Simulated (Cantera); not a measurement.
Cantera run:

```python
import numpy as np
import cantera as ct

gas_names = """
    CH4 C2H6 H2O K
""".split()
cond_names = """
    KOH(a) KOH(b) KOH(L)
""".split()


# ... load() reads the species with a 1 bar reference pressure and builds the phases ...
species = {s.name: s for s in load("nasa_gas.yaml", gas_names) + load("nasa_condensed.yaml", cond_names)}
# Each term lists the table entries of one substance; the one whose range holds T is used.
reactions = {
    '2 KOH + 2 CH4(g) = C2H6(g) + 2 H2O(g) + 2 K(g)':
        [(-2, ['KOH(a)', 'KOH(b)', 'KOH(L)']), (-2, ['CH4']), (1, ['C2H6']), (2, ['H2O']), (2, ['K'])],
}


def pick(names, T):
    return next(species[n] for n in names if species[n].thermo.min_temp <= T <= species[n].thermo.max_temp)


results = []
for label, terms in reactions.items():
    print(label)
    print("     T/K   dH/kJ  dS/(J/K)   dG/kJ   log10 K")
    for T in [550, 575, 600, 625, 650, 675]:
        used = [(nu, pick(names, T)) for nu, names in terms]
        dH = sum(nu * s.thermo.h(T) for nu, s in used) / 1e6
        dS = sum(nu * s.thermo.s(T) for nu, s in used) / 1e3
        dG = dH - T * dS / 1e3
        logK = -dG * 1e6 / (ct.gas_constant * T * np.log(10))
        results.append((label, T, dH, dS, dG, logK, [s.name for _, s in used]))
        print(f"{T:8g} {dH:8.1f} {dS:8.1f} {dG:8.1f} {logK:8.2f}")
```

Result:

```
2 KOH + 2 CH4(g) = C2H6(g) + 2 H2O(g) + 2 K(g)
     T/K   dH/kJ  dS/(J/K)   dG/kJ   log10 K
     550    583.2    341.0    395.6   -37.57
     575    581.7    338.3    387.1   -35.17
     600    580.2    335.8    378.7   -32.97
     625    578.7    333.4    370.4   -30.95
     650    577.2    331.1    362.0   -29.09
     675    575.8    328.8    353.8   -27.38
```

Source: NASA polynomial tables (part measured, part estimated), evaluated in Cantera. Condensed species are held in their standard states even where they would react or evaporate.
